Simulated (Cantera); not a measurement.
A Cantera script and what it prints.

```python
import numpy as np
import cantera as ct

gas_names = [...]  # 113 gases of nasa_gas.yaml made of C, F, H, Si
cond_names = """
    C(gr) C6H6(L) C7H8(L) C8H18(L),n-octa Si(cr) Si(L) SiC(b)
""".split()


# ... load() reads the species with a 1 bar reference pressure and builds the phases ...
atoms = {
    'SiF4': {'Si': 1, 'F': 4},
    'C2H2': {'C': 2, 'H': 2},
    'H2': {'H': 2},
}
top_T = {'C(gr)': 4500, 'SiC(b)': 3050}  # K; cautious upper limits of use, not melting points


# ... equilibrate(T, P, feed) seeds the gas with the atoms and calls Mixture.equilibrate('TP', solver="vcs", rtol=1e-11, max_steps=5000) ...
results = []
P = 10000  # Pa
for T in [1775, 1825, 1875, 1925, 1975, 2025, 2075, 2125, 2175, 2225, 2275]:
    for m in [0.015, 0.018, 0.023, 0.029, 0.037, 0.047, 0.06, 0.076, 0.096, 0.12, 0.15, 0.19]:
        feed = {'SiF4': 1, 'C2H2': m, 'H2': 43}  # mol
        mix = equilibrate(T, P, feed)
        results.append((T, P, feed, dict(zip(mix.species_names, mix.species_moles))))

for T, P, feed, n in results:
    print(f"{T:7g} {feed['C2H2']:10.4g}  " + (" + ".join(c for c in cond_names if n.get(c, 0) > 1e-12) or "gas only"))
```

It prints:

```
   1775      0.015  SiC(b)
   1775      0.018  SiC(b)
   1775      0.023  SiC(b)
   1775      0.029  SiC(b)
   1775      0.037  SiC(b)
   1775      0.047  SiC(b)
   1775       0.06  SiC(b)
   1775      0.076  SiC(b)
   1775      0.096  C(gr) + SiC(b)
   1775       0.12  C(gr) + SiC(b)
   1775       0.15  C(gr) + SiC(b)
   1775       0.19  C(gr) + SiC(b)
   1825      0.015  SiC(b)
   1825      0.018  SiC(b)
   1825      0.023  SiC(b)
   1825      0.029  SiC(b)
   1825      0.037  SiC(b)
   1825      0.047  SiC(b)
   1825       0.06  SiC(b)
   1825      0.076  SiC(b)
   1825      0.096  C(gr) + SiC(b)
   1825       0.12  C(gr) + SiC(b)
   1825       0.15  C(gr) + SiC(b)
   1825       0.19  C(gr) + SiC(b)
   1875      0.015  SiC(b)
   1875      0.018  SiC(b)
   1875      0.023  SiC(b)
   1875      0.029  SiC(b)
   1875      0.037  SiC(b)
   1875      0.047  SiC(b)
   1875       0.06  SiC(b)
   1875      0.076  SiC(b)
   1875      0.096  SiC(b)
   1875       0.12  C(gr) + SiC(b)
   1875       0.15  C(gr) + SiC(b)
   1875       0.19  C(gr) + SiC(b)
   1925      0.015  SiC(b)
   1925      0.018  SiC(b)
   1925      0.023  SiC(b)
   1925      0.029  SiC(b)
   1925      0.037  SiC(b)
   1925      0.047  SiC(b)
   1925       0.06  SiC(b)
   1925      0.076  SiC(b)
   1925      0.096  SiC(b)
   1925       0.12  C(gr) + SiC(b)
   1925       0.15  C(gr) + SiC(b)
   1925       0.19  C(gr) + SiC(b)
   1975      0.015  SiC(b)
   1975      0.018  SiC(b)
   1975      0.023  SiC(b)
   1975      0.029  SiC(b)
   1975      0.037  SiC(b)
   1975      0.047  SiC(b)
   1975       0.06  SiC(b)
   1975      0.076  SiC(b)
   1975      0.096  SiC(b)
   1975       0.12  SiC(b)
   1975       0.15  C(gr) + SiC(b)
   1975       0.19  C(gr) + SiC(b)
   2025      0.015  SiC(b)
   2025      0.018  SiC(b)
   2025      0.023  SiC(b)
   2025      0.029  SiC(b)
   2025      0.037  SiC(b)
   2025      0.047  SiC(b)
   2025       0.06  SiC(b)
   2025      0.076  SiC(b)
   2025      0.096  SiC(b)
   2025       0.12  SiC(b)
   2025       0.15  C(gr) + SiC(b)
   2025       0.19  C(gr) + SiC(b)
   2075      0.015  SiC(b)
   2075      0.018  SiC(b)
   2075      0.023  SiC(b)
   2075      0.029  SiC(b)
   2075      0.037  SiC(b)
   2075      0.047  SiC(b)
   2075       0.06  SiC(b)
   2075      0.076  SiC(b)
   2075      0.096  SiC(b)
   2075       0.12  SiC(b)
   2075       0.15  SiC(b)
   2075       0.19  C(gr) + SiC(b)
   2125      0.015  gas only
   2125      0.018  SiC(b)
   2125      0.023  SiC(b)
   2125      0.029  SiC(b)
   2125      0.037  SiC(b)
   2125      0.047  SiC(b)
   2125       0.06  SiC(b)
   2125      0.076  SiC(b)
   2125      0.096  SiC(b)
   2125       0.12  SiC(b)
   2125       0.15  SiC(b)
   2125       0.19  C(gr) + SiC(b)
   2175      0.015  gas only
   2175      0.018  gas only
   2175      0.023  gas only
   2175      0.029  SiC(b)
   2175      0.037  SiC(b)
   2175      0.047  SiC(b)
   2175       0.06  SiC(b)
   2175      0.076  SiC(b)
   2175      0.096  SiC(b)
   2175       0.12  SiC(b)
   2175       0.15  SiC(b)
   2175       0.19  SiC(b)
   2225      0.015  gas only
   2225      0.018  gas only
   2225      0.023  gas only
   2225      0.029  gas only
   2225      0.037  gas only
   2225      0.047  gas only
   2225       0.06  SiC(b)
   2225      0.076  SiC(b)
   2225      0.096  SiC(b)
   2225       0.12  SiC(b)
   2225       0.15  SiC(b)
   2225       0.19  SiC(b)
   2275      0.015  gas only
   2275      0.018  gas only
   2275      0.023  gas only
   2275      0.029  gas only
   2275      0.037  gas only
   2275      0.047  gas only
   2275       0.06  gas only
   2275      0.076  gas only
   2275      0.096  SiC(b)
   2275       0.12  SiC(b)
   2275       0.15  SiC(b)
   2275       0.19  SiC(b)
```

Method: chemical equilibrium by Gibbs-energy minimisation in Cantera with the NASA 1993 tables (ideal gas, pure condensed phases). The tables' values for SiF2, SiF3 are old estimates.
